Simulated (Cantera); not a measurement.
Standard-state values (1 bar) from the NASA 1993 polynomials, evaluated with Cantera. Values are per mole of reaction as written; species without (g) are pure solids or liquids, kept so even where they would boil at 1 bar.

Cr + H2(g) + NO2(g) ⇌ CrN + 2 OH(g)

```
T (K)    ΔH° (kJ)   ΔS° (J/K)    ΔG° (kJ)     log10 K
-----  ----------  ----------  ----------  ----------
300         -72.8        10.4       -75.9       13.21
400    (withheld)  (withheld)  (withheld)  (withheld)
550         -69.6        18.5       -79.8        7.57
700         -68.8        19.8       -82.6        6.17
850    (withheld)  (withheld)  (withheld)  (withheld)
1000        -68.3        20.4       -88.7        4.63
1150        -68.6        20.2       -91.8        4.17
1300        -69.1        19.8       -94.8        3.81
1450        -69.9        19.2       -97.7        3.52
1600   (withheld)  (withheld)  (withheld)  (withheld)
```

### Question
Fill in the missing entries.

### Answer

- 400, ΔH° (kJ): -71.0
- 400, ΔS° (J/K): 15.3
- 400, ΔG° (kJ): -77.2
- 400, log10 K: 10.08
- 850, ΔH° (kJ): -68.4
- 850, ΔS° (J/K): 20.3
- 850, ΔG° (kJ): -85.7
- 850, log10 K: 5.26
- 1600, ΔH° (kJ): -71.0
- 1600, ΔS° (J/K): 18.4
- 1600, ΔG° (kJ): -100.5
- 1600, log10 K: 3.28
